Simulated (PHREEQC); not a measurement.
PHREEQC input (ion-association model, wateq4f.dat):

```
SOLUTION_SPECIES
  PO4-3 + 3H+ = H3PO4  # constants of phreeqc.dat
    -log_k 21.721
    -delta_h -10.1 kJ
SOLUTION 1
  temp 25
  units mmol/kgw
  pH 7 charge
  P 3.8
  Na 3.95
  Si 0.46
  C(4) 1 CO2(g) -2
END
```

Output (species under 1e-08 mol/kgw left out):

```
Initial solution 1.

-----------------------------Solution composition------------------------------

	Elements           Molality       Moles

	C(4)              3.964e-04   3.964e-04  Equilibrium with CO2(g)
	Na                3.950e-03   3.950e-03
	P                 3.800e-03   3.800e-03
	Si                4.600e-04   4.600e-04

----------------------------Description of solution----------------------------

                                       pH  =   5.540      Charge balance
                                       pe  =   4.000
                        Activity of water  =   1.000
                 Ionic strength (mol/kgw)  =   4.050e-03
                       Mass of water (kg)  =   1.000e+00
                 Total alkalinity (eq/kg)  =   1.500e-04
                       Total CO2 (mol/kg)  =   3.964e-04
                       Temperature (°C)  =  25.00
                  Electrical balance (eq)  =  -1.186e-17
 Percent error, 100*(Cat-|An|)/(Cat+|An|)  =  -0.00
                               Iterations  =   9
                                  Total H  = 1.110218e+02
                                  Total O  = 5.552411e+01

----------------------------Distribution of species----------------------------

                                               Log       Log       Log    mole V
   Species          Molality    Activity  Molality  Activity     Gamma  cm³/mol

   H+              3.070e-06   2.883e-06    -5.513    -5.540    -0.027      0.00
   H2O             5.551e+01   9.999e-01     1.744    -0.000     0.000     18.07
C(4)          3.964e-04
   CO2             3.401e-04   3.405e-04    -3.468    -3.468     0.000     (0)
   HCO3-           5.616e-05   5.251e-05    -4.251    -4.280    -0.029     (0)
   NaHCO3          1.088e-07   1.089e-07    -6.963    -6.963     0.000     (0)
Na            3.950e-03
   Na+             3.949e-03   3.689e-03    -2.403    -2.433    -0.030     (0)
   NaHPO4-         5.731e-07   5.359e-07    -6.242    -6.271    -0.029     (0)
   NaHCO3          1.088e-07   1.089e-07    -6.963    -6.963     0.000     (0)
P             3.800e-03
   H2PO4-          3.700e-03   3.460e-03    -2.432    -2.461    -0.029     (0)
   HPO4-2          9.767e-05   7.451e-05    -4.010    -4.128    -0.118     (0)
   H3PO4           1.467e-06   1.469e-06    -5.833    -5.833     0.000     (0)
   NaHPO4-         5.731e-07   5.359e-07    -6.242    -6.271    -0.029     (0)
Si            4.600e-04
   H4SiO4          4.600e-04   4.604e-04    -3.337    -3.337     0.000     (0)
   H3SiO4-         2.523e-08   2.355e-08    -7.598    -7.628    -0.030     (0)

------------------------------Saturation indices-------------------------------

  Phase               SI** log IAP   log K(298 K,   1 atm)

  Chalcedony        0.21     -3.34   -3.55  SiO2
  CO2(g)           -2.00     -3.47   -1.47  CO2
  Cristobalite      0.25     -3.34   -3.59  SiO2
  H2(g)           -19.08    -22.23   -3.15  H2
  H2O(g)           -1.51     -0.00    1.51  H2O
  Nahcolite        -6.16     -6.71   -0.55  NaHCO3
  Natron          -12.62    -13.94   -1.31  Na2CO3:10H2O
  O2(g)           -45.03    -47.92   -2.89  O2
  Quartz            0.64     -3.34   -3.98  SiO2
  Silicagel        -0.32     -3.34   -3.02  SiO2
  SiO2(a)          -0.62     -3.34   -2.71  SiO2
  Thermonatrite   -14.06    -13.93    0.12  Na2CO3:H2O
  Trona           -19.85    -20.65   -0.80  NaHCO3:Na2CO3:2H2O

**For a gas, SI = log10(fugacity). Fugacity = pressure * phi / 1 atm.
  For ideal gases, phi = 1.
```

No solid was allowed to form. The solution is supersaturated, for example in Quartz (slow to form), Chalcedony (slow to form), so a real one may precipitate; this is no full list. H3PO4, which wateq4f.dat lacks, is added to it with the constant of phreeqc.dat. Rows of some solids may be left out of the saturation table. The pe isn't typed and stays at its default of 4, so the indices of metals, sulfur and redox gases mean little.
